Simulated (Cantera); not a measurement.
**TiN + HCl + H2 (nitride etching)**

Charge: 1 mol TiN, 2.7 mol HCl, 0.39 mol H2, at 51.0 mbar.

Equilibrium computed with Cantera from the NASA thermochemical tables; the gas is ideal and each condensed phase is pure. Candidate condensed phases: NH4Cl, Ti, TiCl2, TiCl3, TiCl4, TiN; 17 gas species. The tables' values for TiCl2 are old estimates; treat these amounts as uncertain. TiN: taken at fixed stoichiometry. Kinetics and transport are ignored.

```tsv
T (K)	log p HCl	log p H2	log p TiCl3	log p TiCl4	log p N2	n TiN(s)
1100	-1.64	-1.73	-3.55	-2.24	-2.52	0.652
1150	-1.62	-1.74	-3.34	-2.26	-2.53	0.660
1200	-1.61	-1.75	-3.14	-2.29	-2.54	0.665
1250	-1.61	-1.75	-2.97	-2.33	-2.54	0.668
1300	-1.60	-1.76	-2.82	-2.38	-2.54	0.667
1350	-1.60	-1.76	-2.69	-2.43	-2.54	0.663
1400	-1.60	-1.77	-2.58	-2.49	-2.53	0.656
1450	-1.60	-1.77	-2.49	-2.56	-2.52	0.647
1500	-1.60	-1.77	-2.42	-2.64	-2.51	0.636
1550	-1.61	-1.77	-2.35	-2.73	-2.50	0.623
1600	-1.62	-1.77	-2.31	-2.82	-2.49	0.610
1650	-1.63	-1.77	-2.27	-2.91	-2.47	0.597
1700	-1.63	-1.76	-2.24	-3.01	-2.46	0.583
1750	-1.64	-1.76	-2.21	-3.10	-2.45	0.568
```
log p: log10 of the partial pressure in bar; n: condensed amount in mol.

From 1100 K to 1750 K the condensed part is TiN(s). The main Ti-bearing gas is TiCl4 at 1100 K and TiCl3 at 1750 K. The share of Ti in condensed phases is highest at 1250 K (66.8 %) and lowest at 1750 K (56.8 %).
